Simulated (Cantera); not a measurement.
What does this Cantera script print?

```python
import numpy as np
import cantera as ct

gas_names = """
    H2 O2 OH
""".split()
cond_names = """
    MgO2H2(s) MgO(s) MgO(L)
""".split()


# ... load() reads the species with a 1 bar reference pressure and builds the phases ...
species = {s.name: s for s in load("nasa_gas.yaml", gas_names) + load("nasa_condensed.yaml", cond_names)}
# Each term lists the table entries of one substance; the one whose range holds T is used.
reactions = {
    '2 Mg(OH)2 = 2 MgO + 2 H2(g) + O2(g)':
        [(-2, ['MgO2H2(s)']), (2, ['MgO(s)', 'MgO(L)']), (2, ['H2']), (1, ['O2'])],
    '2 Mg(OH)2 = 2 MgO + 2 OH(g) + H2(g)':
        [(-2, ['MgO2H2(s)']), (2, ['MgO(s)', 'MgO(L)']), (2, ['OH']), (1, ['H2'])],
}


def pick(names, T):
    return next(species[n] for n in names if species[n].thermo.min_temp <= T <= species[n].thermo.max_temp)


results = []
for label, terms in reactions.items():
    print(label)
    print("     T/K   dH/kJ  dS/(J/K)   dG/kJ   log10 K")
    for T in [898, 923, 948, 973, 998]:
        used = [(nu, pick(names, T)) for nu, names in terms]
        dH = sum(nu * s.thermo.h(T) for nu, s in used) / 1e6
        dS = sum(nu * s.thermo.s(T) for nu, s in used) / 1e3
        dG = dH - T * dS / 1e3
        logK = -dG * 1e6 / (ct.gas_constant * T * np.log(10))
        results.append((label, T, dH, dS, dG, logK, [s.name for _, s in used]))
        print(f"{T:8g} {dH:8.1f} {dS:8.1f} {dG:8.1f} {logK:8.2f}")
```

Result:

```
2 Mg(OH)2 = 2 MgO + 2 H2(g) + O2(g)
     T/K   dH/kJ  dS/(J/K)   dG/kJ   log10 K
     898    634.9    375.4    297.8   -17.32
     923    634.2    374.6    288.4   -16.32
     948    633.4    373.8    279.1   -15.38
     973    632.6    372.9    269.7   -14.48
     998    631.8    372.1    260.4   -13.63
2 Mg(OH)2 = 2 MgO + 2 OH(g) + H2(g)
     T/K   dH/kJ  dS/(J/K)   dG/kJ   log10 K
     898    712.5    405.5    348.3   -20.26
     923    711.6    404.5    338.2   -19.14
     948    710.7    403.6    328.1   -18.08
     973    709.8    402.7    318.0   -17.07
     998    709.0    401.8    308.0   -16.12
```

Source: NASA polynomial tables (part measured, part estimated), evaluated in Cantera. Condensed species are held in their standard states even where they would react or evaporate.
